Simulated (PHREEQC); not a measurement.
Predominance of Ca at 40 °C: total Ca 0.003 mol/kgw, in an inert sodium salt; pH is set by adding NaOH or an inert acid, and the ionic strength runs from 0.028 to 0.78 mol/kgw over the map. No CO2 enters from the air. The second axis is log10 of total F in mol/kgw; Ca is present as Ca, under 0.21 atm of O2. Solids allowed: Fluorite, Portlandite. Others were left out.  Each point names the form that holds most of the Ca.

Model: ion-association model, wateq4f.dat, run in PHREEQC.

```
log total F | pH from 4 to 13 in steps of 0.56
    -1 | B  B  B  B  B  B  B  B  B  B  B  B  B  B  B  B  B
  -1.5 | B  B  B  B  B  B  B  B  B  B  B  B  B  B  B  B  B
    -2 | B  B  B  B  B  B  B  B  B  B  B  B  B  B  B  B  B
  -2.5 | A  A  A  A  A  A  A  A  A  A  A  A  A  A  A  B  C
    -3 | A  A  A  A  A  A  A  A  A  A  A  A  A  A  A  A  C
  -3.5 | A  A  A  A  A  A  A  A  A  A  A  A  A  A  A  A  C
    -4 | A  A  A  A  A  A  A  A  A  A  A  A  A  A  A  A  C
  -4.5 | A  A  A  A  A  A  A  A  A  A  A  A  A  A  A  A  C
    -5 | A  A  A  A  A  A  A  A  A  A  A  A  A  A  A  A  C
  -5.5 | A  A  A  A  A  A  A  A  A  A  A  A  A  A  A  A  C
    -6 | A  A  A  A  A  A  A  A  A  A  A  A  A  A  A  A  C
  -6.5 | A  A  A  A  A  A  A  A  A  A  A  A  A  A  A  A  C
    -7 | A  A  A  A  A  A  A  A  A  A  A  A  A  A  A  A  C
```

Key: A = Ca+2, B = Fluorite (solid), C = Portlandite (solid).

Phases and species missing from the database can't appear, and slow reactions may keep a real system off this map. At this temperature some constants are extrapolated from 25 °C, and those without enthalpy data are left unchanged.
